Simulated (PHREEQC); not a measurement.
PHREEQC input (ion-association model, wateq4f.dat):

```
SOLUTION_SPECIES
  PO4-3 + 3H+ = H3PO4  # constants of phreeqc.dat
    -log_k 21.721
    -delta_h -10.1 kJ
SOLUTION 1
  temp 20
  units mol/kgw
  pH 7 charge
  P 0.013873
  Na 0.026873
  Cl 0.068
  K 0.068
END
```

Output (species under 1e-08 mol/kgw left out):

```
Initial solution 1.

-----------------------------Solution composition------------------------------

	Elements           Molality       Moles

	Cl                6.800e-02   6.800e-02
	K                 6.800e-02   6.800e-02
	Na                2.687e-02   2.687e-02
	P                 1.387e-02   1.387e-02

----------------------------Description of solution----------------------------

                                       pH  =   8.037      Charge balance
                                       pe  =   4.000
                        Activity of water  =   0.997
                 Ionic strength (mol/kgw)  =   1.063e-01
                       Mass of water (kg)  =   1.000e+00
                 Total alkalinity (eq/kg)  =   1.300e-02
                       Temperature (°C)  =  20.00
                  Electrical balance (eq)  =  -2.329e-16
 Percent error, 100*(Cat-|An|)/(Cat+|An|)  =  -0.00
                               Iterations  =   8
                                  Total H  = 1.110272e+02
                                  Total O  = 5.556171e+01

----------------------------Distribution of species----------------------------

                                               Log       Log       Log    mole V
   Species          Molality    Activity  Molality  Activity     Gamma  cm³/mol

   OH-             9.727e-07   7.379e-07    -6.012    -6.132    -0.120     (0)
   H+              1.113e-08   9.173e-09    -7.953    -8.037    -0.084      0.00
   H2O             5.551e+01   9.970e-01     1.744    -0.001     0.000     18.05
Cl            6.800e-02
   Cl-             6.800e-02   5.177e-02    -1.167    -1.286    -0.118     (0)
K             6.800e-02
   K+              6.742e-02   5.133e-02    -1.171    -1.290    -0.118     (0)
   KHPO4-          5.767e-04   4.533e-04    -3.239    -3.344    -0.105     (0)
Na            2.687e-02
   Na+             2.664e-02   2.080e-02    -1.574    -1.682    -0.108     (0)
   NaHPO4-         2.336e-04   1.836e-04    -3.631    -3.736    -0.105     (0)
P             1.387e-02
   HPO4-2          1.219e-02   4.529e-03    -1.914    -2.344    -0.430     (0)
   H2PO4-          8.758e-04   6.884e-04    -3.058    -3.162    -0.105     (0)
   KHPO4-          5.767e-04   4.533e-04    -3.239    -3.344    -0.105     (0)
   NaHPO4-         2.336e-04   1.836e-04    -3.631    -3.736    -0.105     (0)
   PO4-3           1.864e-06   2.011e-07    -5.730    -6.697    -0.967     (0)

------------------------------Saturation indices-------------------------------

  Phase               SI** log IAP   log K(293 K,   1 atm)

  H2(g)           -24.07    -27.20   -3.13  H2
  H2O(g)           -1.64     -0.00    1.64  H2O
  Halite           -4.54     -2.97    1.57  NaCl
  O2(g)           -36.76    -39.62   -2.85  O2

**For a gas, SI = log10(fugacity). Fugacity = pressure * phi / 1 atm.
  For ideal gases, phi = 1.
```

This is a speciation only: nothing precipitates in the calculation. H3PO4, which wateq4f.dat lacks, is added to it with the constant of phreeqc.dat. Rows of some solids may be left out of the saturation table. The pe isn't typed and stays at its default of 4, so the indices of metals, sulfur and redox gases mean little.
